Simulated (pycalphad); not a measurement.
CALPHAD calculation (pycalphad, COST 507 light-alloy database (1999)), 1 atm. No gas phase is included, though pure Mn would boil below 2350 K. These are 1990s assessments: newer ones move some temperatures and phases. Kinetics are ignored, which matters at the lower temperatures.

Molar enthalpy of Si-44.2Mn (at.%) in equilibrium (SER reference):

| T (K) | H (kJ/mol) | phases |
|---|---|---|
| 2350 | 70.29 | LIQUID |
| 2270 | 67.38 | LIQUID |
| 2190 | 64.47 | LIQUID |
| 2110 | 61.56 | LIQUID |
| 2030 | 58.65 | LIQUID |
| 1950 | 55.74 | LIQUID |
| 1870 | 52.83 | LIQUID |
| 1790 | 49.91 | LIQUID |
| 1710 | 47.00 | LIQUID |
| 1630 | 44.09 | LIQUID |
| 1590 | 42.63 | LIQUID |
| 1550 | 41.17 | LIQUID |
| 1470 | 26.07 | LIQUID + MNSI |
| 1390 | 5.31 | MNSI + MN11SI19 |
| 1350 | 4.03 | MNSI + MN11SI19 |
| 1310 | 2.76 | MNSI + MN11SI19 |
| 1230 | 0.25 | MNSI + MN11SI19 |
| 1150 | -2.19 | MNSI + MN11SI19 |
| 1070 | -4.58 | MNSI + MN11SI19 |
| 990 | -6.91 | MNSI + MN11SI19 |
| 910 | -9.19 | MNSI + MN11SI19 |
| 830 | -11.41 | MNSI + MN11SI19 |
| 750 | -13.58 | MNSI + MN11SI19 |
| 670 | -15.69 | MNSI + MN11SI19 |
| 590 | -17.74 | MNSI + MN11SI19 |
| 510 | -19.73 | MNSI + MN11SI19 |

Cooling from 1550 K to 1390 K, across the freezing range, releases 35.9 kJ/mol, or 897 J/g. The slope is 37 J/(mol K) in the liquid and 32 J/(mol K) just below the solidus, where it includes any heat of precipitation. Liquidus 1520 K, solidus 1423 K. Changes were sought between steps of 40 K, so a narrower field can be missed.

Database names, with the compositions (at.%) that they take in these runs: MNSI: Si 50 Mn 50; MN11SI19: Si 63 Mn 37.
